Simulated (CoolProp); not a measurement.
A simple Rankine cycle with diethyl ether: condensing at 302.15 K, boiler at 1.47 MPa, turbine inlet 547 K, turbine efficiency 0.9, pump efficiency 0.8, no recuperator. Each further row changes one setting.

Model: reference Helmholtz-energy equation of state, Thol 2014, in CoolProp.

```json
[
 {"case": "as stated", "thermal efficiency (%)": "16.6", "net work (kJ/kg)": "140", "heat in (kJ/kg)": "842", "turbine exit temperature (K)": "?", "volume ratio over the turbine": "16.6"},
 {"case": "condensing temperature 294.15 K", "thermal efficiency (%)": "?", "net work (kJ/kg)": "154", "heat in (kJ/kg)": "861", "turbine exit temperature (K)": "?", "volume ratio over the turbine": "?"},
 {"case": "boiler pressure 1.03 MPa", "thermal efficiency (%)": "14.8", "net work (kJ/kg)": "125", "heat in (kJ/kg)": "849", "turbine exit temperature (K)": "?", "volume ratio over the turbine": "?"},
 {"case": "turbine efficiency 0.8", "thermal efficiency (%)": "14.7", "net work (kJ/kg)": "124", "heat in (kJ/kg)": "842", "turbine exit temperature (K)": "?", "volume ratio over the turbine": "?"}
]
```

Q: What belongs in the gaps?

A: 
- as stated, turbine exit temperature (K): 476.9
- condensing temperature 294.15 K, thermal efficiency (%): 17.9
- condensing temperature 294.15 K, turbine exit temperature (K): 470.1
- condensing temperature 294.15 K, volume ratio over the turbine: 22.3
- boiler pressure 1.03 MPa, turbine exit temperature (K): 486.4
- boiler pressure 1.03 MPa, volume ratio over the turbine: 11.6
- turbine efficiency 0.8, turbine exit temperature (K): 484.1
- turbine efficiency 0.8, volume ratio over the turbine: 16.9
